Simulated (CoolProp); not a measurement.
A single-stage vapour-compression cycle with the fluid: evaporating at 317.15 K (dew point), condensing at 346.15 K (bubble point), superheat 8 K, subcooling 5 K, compressor efficiency 0.65, no pressure losses. The same conditions are run with several fluids, on thermodynamics alone (safety and materials aside).

Values from CoolProp's reference Helmholtz-energy equation of state of each fluid (carbonyl sulfide: Lemmon 2006; R114: Platzer 1990; cis-2-butene: Lemmon 2005; n-perfluoropentane: Gao 2022; acetone: Lemmon 2006; R11: Jacobsen 1992). The equations of Platzer and Polt are older, rougher fits.

| fluid | cooling COP | pressure ratio | discharge temperature (K) | refrigerating effect (kJ/kg) | volumetric capacity (kJ/m³) |
|---|---|---|---|---|---|
| carbonyl sulfide | 5.72 | 1.80 | 382.4 | 193 | 10700 |
| R114 | 6.29 | (withheld) | 353.2 | 101 | 2680 |
| cis-2-butene | 6.48 | 2.10 | 362.3 | 327 | 2820 |
| n-perfluoropentane | (withheld) | 2.35 | 346.1 | 66.3 | 1290 |
| acetone | (withheld) | 2.66 | 376.2 | 473 | 693 |
| R11 | (withheld) | 2.23 | 367.7 | 157 | 1660 |

Some entries are withheld; supply them.


- R114, pressure ratio: 2.09
- n-perfluoropentane, cooling COP: 6.03
- acetone, cooling COP: 6.71
- R11, cooling COP: 6.63

The compression ends wet for: n-perfluoropentane.
